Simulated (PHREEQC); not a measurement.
PHREEQC input (ion-association model, phreeqc.dat):

```
SOLUTION 1
  temp 70
  units mmol/kgw
  pH 7 charge
  F 7.298
  N(-3) 0.078
  Si 0.07
  S(6) 0.2
END
```

Output (species under 1e-12 mol/kgw left out):

```
Initial solution 1.

-----------------------------Solution composition------------------------------

	Elements           Molality       Moles

	F                 7.298e-03   7.298e-03
	N(-3)             7.800e-05   7.800e-05
	S(6)              2.000e-04   2.000e-04
	Si                7.000e-05   7.000e-05

----------------------------Description of solution----------------------------

                                       pH  =   2.836      Charge balance
                                       pe  =   4.000
    Specific Conductance (µS/cm,  70°C)  = 1343
                        Density (g/cm³)  =   0.97784
                               Volume (L)  =   1.02284
                        Activity of water  =   1.000
                 Ionic strength (mol/kgw)  =   1.775e-03
                       Mass of water (kg)  =   1.000e+00
                 Total alkalinity (eq/kg)  =  -7.620e-03
                       Temperature (°C)  =  70.00
                  Electrical balance (eq)  =  -6.297e-15
 Percent error, 100*(Cat-|An|)/(Cat+|An|)  =  -0.00
                               Iterations  =  14
                                  Total H  = 1.110205e+02
                                  Total O  = 5.550721e+01

----------------------------Distribution of species----------------------------

                                               Log       Log       Log    mole V
   Species          Molality    Activity  Molality  Activity     Gamma  cm³/mol

   H+              1.530e-03   1.458e-03    -2.815    -2.836    -0.021      0.00
   OH-             1.167e-10   1.108e-10    -9.933    -9.955    -0.022     -4.23
   H2O             5.551e+01   9.998e-01     1.744    -0.000     0.000     18.43
F             7.298e-03
   HF              5.915e-03   5.918e-03    -2.228    -2.228     0.000     13.74
   F-              1.187e-03   1.127e-03    -2.926    -2.948    -0.022     -2.17
   HF2-            3.072e-05   2.919e-05    -4.513    -4.535    -0.022     22.50
   SiF6-2          2.240e-05   1.830e-05    -4.650    -4.738    -0.088     42.56
N(-3)         7.800e-05
   NH4+            7.788e-05   7.391e-05    -4.109    -4.131    -0.023     18.11
   NH4SO4-         1.188e-07   1.129e-07    -6.925    -6.947    -0.022     45.84
   NH3             4.495e-10   4.497e-10    -9.347    -9.347     0.000     24.63
S(6)          2.000e-04
   SO4-2           1.452e-04   1.186e-04    -3.838    -3.926    -0.088     15.68
   HSO4-           5.470e-05   5.197e-05    -4.262    -4.284    -0.022     41.39
   NH4SO4-         1.188e-07   1.129e-07    -6.925    -6.947    -0.022     45.84
Si            7.000e-05
   H4SiO4          4.760e-05   4.762e-05    -4.322    -4.322     0.000     49.70
   SiF6-2          2.240e-05   1.830e-05    -4.650    -4.738    -0.088     42.56
   H3SiO4-         1.671e-11   1.587e-11   -10.777   -10.799    -0.022     27.71

------------------------------Saturation indices-------------------------------

  Phase               SI** log IAP   log K(343 K,   1 atm)

  Chalcedony       -1.22     -4.32   -3.10  SiO2
  H2(g)           -13.86    -16.99   -3.14  H2
  H2O(g)           -0.52     -0.00    0.51  H2O
  NH3(g)          -10.35     -9.35    1.00  NH3
  O2(g)           -42.69    -45.78   -3.09  O2
  Quartz           -0.92     -4.32   -3.40  SiO2
  SiO2(a)          -1.93     -4.32   -2.39  SiO2

**For a gas, SI = log10(fugacity). Fugacity = pressure * phi / 1 atm.
  For ideal gases, phi = 1.
```

Precipitation was switched off in this run. Constants without temperature data keep their 25 °C values here. SiF6-2 is the database's only silicon fluoride. Rows of some solids may be left out of the saturation table. The pe isn't typed and stays at its default of 4, so the indices of metals, sulfur and redox gases mean little. The printed conductance leaves out ions that have no diffusion coefficient in the database. Solids whose constants lack an enthalpy keep their 25 °C log K in the table.
